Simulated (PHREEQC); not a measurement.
PHREEQC input (ion-association model, phreeqc.dat):

```
SOLUTION 1
  temp 25
  units mol/kgw
  pH 7 charge
  Cl 0.0082
  Cu(2) 0.0029
  N(5) 0.13
  K 0.0024
END
```

Output (species under 1e-12 mol/kgw left out):

```
Initial solution 1.

-----------------------------Solution composition------------------------------

	Elements           Molality       Moles

	Cl                8.200e-03   8.200e-03
	Cu(2)             2.900e-03   2.900e-03
	K                 2.400e-03   2.400e-03
	N(5)              1.300e-01   1.300e-01

----------------------------Description of solution----------------------------

                                       pH  =   0.977      Charge balance
                                       pe  =   4.000
    Specific Conductance (µS/cm,  25°C)  = 45320
                        Density (g/cm³)  =   1.00181
                               Volume (L)  =   1.00694
                        Activity of water  =   0.995
                 Ionic strength (mol/kgw)  =   1.411e-01
                       Mass of water (kg)  =   1.000e+00
                 Total alkalinity (eq/kg)  =  -1.300e-01
                       Temperature (°C)  =  25.00
                  Electrical balance (eq)  =   1.049e-13
 Percent error, 100*(Cat-|An|)/(Cat+|An|)  =   0.00
                               Iterations  =   8
                                  Total H  = 1.111424e+02
                                  Total O  = 5.589622e+01

----------------------------Distribution of species----------------------------

                                               Log       Log       Log    mole V
   Species          Molality    Activity  Molality  Activity     Gamma  cm³/mol

   H+              1.300e-01   1.055e-01    -0.886    -0.977    -0.091      0.00
   H2O             5.551e+01   9.954e-01     1.744    -0.002     0.000     18.07
Cl            8.200e-03
   Cl-             8.177e-03   6.063e-03    -2.087    -2.217    -0.130     18.39
   CuCl+           2.289e-05   1.704e-05    -4.640    -4.769    -0.128      1.03
   CuCl2           5.370e-08   5.547e-08    -7.270    -7.256     0.014     31.02
   CuCl3-          1.603e-12   1.193e-12   -11.795   -11.923    -0.128     (0)
Cu(2)         2.900e-03
   Cu+2            2.877e-03   1.044e-03    -2.541    -2.981    -0.440    -25.86
   CuCl+           2.289e-05   1.704e-05    -4.640    -4.769    -0.128      1.03
   CuCl2           5.370e-08   5.547e-08    -7.270    -7.256     0.014     31.02
   CuOH+           1.323e-10   9.851e-11    -9.878   -10.007    -0.128     (0)
   CuCl3-          1.603e-12   1.193e-12   -11.795   -11.923    -0.128     (0)
K             2.400e-03
   K+              2.400e-03   1.772e-03    -2.620    -2.751    -0.132      9.29
N(5)          1.300e-01
   NO3-            1.300e-01   9.422e-02    -0.886    -1.026    -0.140     29.83

------------------------------Saturation indices-------------------------------

  Phase               SI** log IAP   log K(298 K,   1 atm)

  H2(g)           -10.00    -13.10   -3.10  H2
  H2O(g)           -1.50     -0.00    1.50  H2O
  O2(g)           -63.28    -66.18   -2.89  O2
  Sylvite          -5.87     -4.97    0.90  KCl

**For a gas, SI = log10(fugacity). Fugacity = pressure * phi / 1 atm.
  For ideal gases, phi = 1.
```

Precipitation was switched off in this run. Complexes and solids missing from the database can't appear. Rows of some solids may be left out of the saturation table. The pe isn't typed and stays at its default of 4, so the indices of metals, sulfur and redox gases mean little.
